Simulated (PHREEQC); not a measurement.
Part of a PHREEQC output (ion-association model, wateq4f.dat) (species under 1e-09 mol/kgw left out):

```
Initial solution 1.

-----------------------------Solution composition------------------------------

	Elements           Molality       Moles

	F                 7.700e-02   7.700e-02
	N(-3)             1.700e-02   1.700e-02

----------------------------Description of solution----------------------------

                                       pH  =   2.630      Charge balance
                                       pe  =   4.000
                        Activity of water  =   0.999
                 Ionic strength (mol/kgw)  =   1.962e-02
                       Mass of water (kg)  =   1.000e+00
                 Total alkalinity (eq/kg)  =  -6.000e-02
                       Temperature (°C)  =  10.00
                  Electrical balance (eq)  =   5.808e-16
 Percent error, 100*(Cat-|An|)/(Cat+|An|)  =   0.00
                               Iterations  =   8
                                  Total H  = 1.111404e+02
                                  Total O  = 5.550622e+01

----------------------------Distribution of species----------------------------

                                               Log       Log       Log    mole V
   Species          Molality    Activity  Molality  Activity     Gamma  cm³/mol

   H+              2.624e-03   2.342e-03    -2.581    -2.630    -0.049      0.00
   H2O             5.551e+01   9.985e-01     1.744    -0.001     0.000     18.02
F             7.700e-02
   HF              4.054e-02   4.072e-02    -1.392    -1.390     0.002     (0)
   F-              1.729e-02   1.505e-02    -1.762    -1.822    -0.060     (0)
   H2F2            7.253e-03   7.286e-03    -2.140    -2.138     0.002     (0)
   HF2-            2.335e-03   2.033e-03    -2.632    -2.692    -0.060     (0)
N(-3)         1.700e-02
   NH4+            1.700e-02   1.487e-02    -1.770    -1.828    -0.058     (0)
   NH3             1.183e-09   1.183e-09    -8.927    -8.927     0.000     (0)

------------------------------Saturation indices-------------------------------

  Phase               SI** log IAP   log K(283 K,   1 atm)

  H2(g)           -13.26    -16.34   -3.08  H2
  H2O(g)           -1.92     -0.00    1.92  H2O
  NH3(g)          -11.01     -8.93    2.09  NH3
  O2(g)           -62.03    -64.79   -2.77  O2

**For a gas, SI = log10(fugacity). Fugacity = pressure * phi / 1 atm.
  For ideal gases, phi = 1.
```

### Question
What share of the F does its main species hold, and what mean charge does dissolved F carry?

### Answer
HF holds 53 % of the F; over all its species the charge per F is -0.25.

Precipitation was switched off in this run. Species that the database lacks are ignored. wateq4f.dat counts part of the HF as a dimer, H2F2, which phreeqc.dat doesn't know; its constant is uncertain. Constants without temperature data keep their 25 °C values here. Rows of some solids may be left out of the saturation table. The pe isn't typed and stays at its default of 4, so the indices of metals, sulfur and redox gases mean little. Solids whose constants lack an enthalpy keep their 25 °C log K in the table.
